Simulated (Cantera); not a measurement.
Input: 1 mol Si, 0.31 mol NH3, a varied amount of N2, 28 mol CO, at 1.00 bar.

Equilibrium computed with Cantera from the NASA thermochemical tables; the gas is ideal and each condensed phase is pure. Candidate condensed phases: C, C6H6, C7H8, C8H18, H2O, Si, SiC, SiO2, Si2N2O, Si3N4; 151 gas species. Mutual solubility and eutectic melting of coexisting phases are not modelled. The tables hold silica as quartz up to 1696 K and as liquid above; real silica turns to tridymite and cristobalite and melts near 1996 K. The numbers say what is thermodynamically allowed, not how fast it happens.

**Question.** What condenses at these points (T in °C, n(N2) in mol): (1427, 2.1); (1527, 1.5); (1227, 7.5); (1177, 2.9); (1677, 2.9); (1577, 2.1); (1577, 2.9)?

**Answer.** 
```
T (°C)  n(N2) in mol   condensed phases  Si condensed (%)
------  ------------  -----------------  ----------------
1427             2.1  C + SiO2 + Si2N2O              98.2
1527             1.5         C + Si2N2O              88.6
1227             7.5           C + SiO2             100.0
1177             2.9           C + SiO2             100.0
1677             2.9                SiC              49.5
1577             2.1       SiC + Si2N2O              80.5
1577             2.9         C + Si2N2O              83.1
```
